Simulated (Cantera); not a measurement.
An isothermal, constant-pressure homogeneous reactor starts with 0.282 % C2H6, 2.43 % O2, 97.3 % N2, equivalence ratio 0.41, at 1325 K and 5.10 bar.

Detailed kinetics in Cantera: GRI-Mech 3.0 (53 species, 325 reactions).

x: mole fraction; the columns are a selection and need not sum to one.

| t (s) | x C2H6 | x O2 | x NO2 | x N2O | x CH2O | x C2H2 | x CO |
|---|---|---|---|---|---|---|---|
| 7.00e-6 | 0.00282 | 0.0243 | <1e-12 | <1e-12 | ___ | <1e-12 | 1.93e-11 |
| 1.94e-5 | 0.00282 | 0.0243 | <1e-12 | 2.36e-12 | ___ | 5.31e-12 | 1.01e-9 |
| 5.38e-5 | 0.00279 | 0.0243 | <1e-12 | 9.33e-11 | ___ | 2.94e-9 | 1.14e-7 |
| 0.000149 | 0.00151 | 0.0236 | 9.02e-12 | 4.47e-9 | ___ | 8.42e-6 | 0.000173 |
| 0.000413 | 4.55e-9 | 0.0166 | 5.14e-10 | 2.03e-7 | ___ | 6.35e-8 | 0.00423 |
| 0.00115 | <1e-12 | 0.0156 | 2.65e-9 | 8.09e-7 | 1.95e-10 | <1e-12 | 0.00234 |
| 0.00318 | <1e-12 | 0.0148 | 5.71e-9 | 1.36e-6 | <1e-12 | <1e-12 | 0.000859 |
| 0.00881 | <1e-12 | 0.0145 | 9.78e-9 | 1.68e-6 | <1e-12 | <1e-12 | 0.000169 |
| 0.0244 | <1e-12 | 0.0144 | 7.64e-9 | 1.61e-6 | <1e-12 | <1e-12 | 1.85e-5 |
| 0.0677 | <1e-12 | 0.0144 | 2.74e-9 | 1.08e-6 | <1e-12 | <1e-12 | 1.28e-6 |
| 0.188 | <1e-12 | 0.0144 | 1.23e-9 | 3.29e-7 | <1e-12 | <1e-12 | 3.88e-8 |
| 0.520 | <1e-12 | 0.0144 | 1.05e-9 | 3.22e-8 | <1e-12 | <1e-12 | 5.39e-9 |
| 1.44 | <1e-12 | 0.0144 | 1.05e-9 | 2.23e-8 | <1e-12 | <1e-12 | 5.23e-9 |
| 4.00 | <1e-12 | 0.0144 | 1.05e-9 | 2.23e-8 | <1e-12 | <1e-12 | 5.23e-9 |

What belongs in the gaps?


- 7.00e-6, x CH2O: 7.81e-9
- 1.94e-5, x CH2O: 6.63e-8
- 5.38e-5, x CH2O: 1.60e-6
- 0.000149, x CH2O: 0.000127
- 0.000413, x CH2O: 2.19e-6
